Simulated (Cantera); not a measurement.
Standard-state values (1 bar) from the NASA 1993 polynomials, evaluated with Cantera. Values are per mole of reaction as written; species without (g) are pure solids or liquids, kept so even where they would boil at 1 bar.

6 NH3(g) + Fe2Cl6(g) + 6 H(g) → 2 Fe + 6 NH4Cl, with ΔH° = -2265.2 kJ and ΔS° = -1757.0 J/K at 300 K.

How far is the shortcut ΔG° ≈ ΔH°(300 K) − T·ΔS°(300 K) from the full temperature-dependent value at 375, 475, 575, 675, 775 K?


| T (K) | shortcut (kJ) | full (kJ) | difference (kJ) | difference in log10 K |
|---|---|---|---|---|
| 375 | -1606.3 | -1607.0 | 0.7 | -0.09 |
| 475 | -1430.6 | -1435.9 | 5.3 | -0.58 |
| 575 | -1254.9 | -1271.0 | 16.0 | -1.46 |
| 675 | -1079.2 | -1107.5 | 28.3 | -2.19 |
| 775 | -903.5 | -946.0 | 42.5 | -2.86 |
The shortcut ignores the heat-capacity change of the reaction.
